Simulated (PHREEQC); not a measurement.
Part of a PHREEQC output (ion-association model, phreeqc.dat) (species under 1e-09 mol/kgw left out):

```
Initial solution 1.

-----------------------------Solution composition------------------------------

	Elements           Molality       Moles

	F                 3.600e-02   3.600e-02
	Na                6.700e-02   6.700e-02
	P                 3.100e-02   3.100e-02

----------------------------Description of solution----------------------------

                                       pH  =   5.063      Charge balance
                                       pe  =   4.000
    Specific Conductance (µS/cm,  25°C)  = 5323
                        Density (g/cm³)  =   1.00134
                               Volume (L)  =   1.00389
                        Activity of water  =   0.998
                 Ionic strength (mol/kgw)  =   6.657e-02
                       Mass of water (kg)  =   1.000e+00
                 Total alkalinity (eq/kg)  =  -5.987e-11
                       Temperature (°C)  =  25.00
                  Electrical balance (eq)  =   1.872e-10
 Percent error, 100*(Cat-|An|)/(Cat+|An|)  =   0.00
                               Iterations  =   8
                                  Total H  = 1.110744e+02
                                  Total O  = 5.563022e+01

----------------------------Distribution of species----------------------------

                                               Log       Log       Log    mole V
   Species          Molality    Activity  Molality  Activity     Gamma  cm³/mol

   H+              1.028e-05   8.656e-06    -4.988    -5.063    -0.075      0.00
   OH-             1.474e-09   1.167e-09    -8.832    -8.933    -0.101     -3.82
   H2O             5.551e+01   9.977e-01     1.744    -0.001     0.000     18.07
F             3.600e-02
   F-              3.472e-02   2.749e-02    -1.459    -1.561    -0.101     -1.10
   NaF             8.330e-04   8.458e-04    -3.079    -3.073     0.007      7.26
   HF              3.514e-04   3.568e-04    -3.454    -3.448     0.007     12.50
   HF2-            4.677e-05   3.763e-05    -4.330    -4.424    -0.094     22.27
Na            6.700e-02
   Na+             6.614e-02   5.348e-02    -1.180    -1.272    -0.092     -1.17
   NaF             8.330e-04   8.458e-04    -3.079    -3.073     0.007      7.26
   NaHPO4-         2.283e-05   1.855e-05    -4.641    -4.732    -0.090     38.30
P             3.100e-02
   H2PO4-          3.053e-02   2.480e-02    -1.515    -1.606    -0.090     33.50
   HPO4-2          4.167e-04   1.779e-04    -3.380    -3.750    -0.370      7.56
   H3PO4           3.112e-05   3.160e-05    -4.507    -4.500     0.007     47.41
   NaHPO4-         2.283e-05   1.855e-05    -4.641    -4.732    -0.090     38.30

------------------------------Saturation indices-------------------------------

  Phase               SI** log IAP   log K(298 K,   1 atm)

  H2(g)           -18.17    -21.28   -3.10  H2
  H2O(g)           -1.50     -0.00    1.50  H2O
  O2(g)           -46.94    -49.83   -2.89  O2

**For a gas, SI = log10(fugacity). Fugacity = pressure * phi / 1 atm.
  For ideal gases, phi = 1.
```

Question: What share of the F does its main species hold, and what mean charge does dissolved F carry?

Answer: F- holds 96 % of the F; over all its species the charge per F is -0.97.

Precipitation was switched off in this run. Species that the database lacks are ignored. Rows of some solids may be left out of the saturation table. The pe isn't typed and stays at its default of 4, so the indices of metals, sulfur and redox gases mean little.
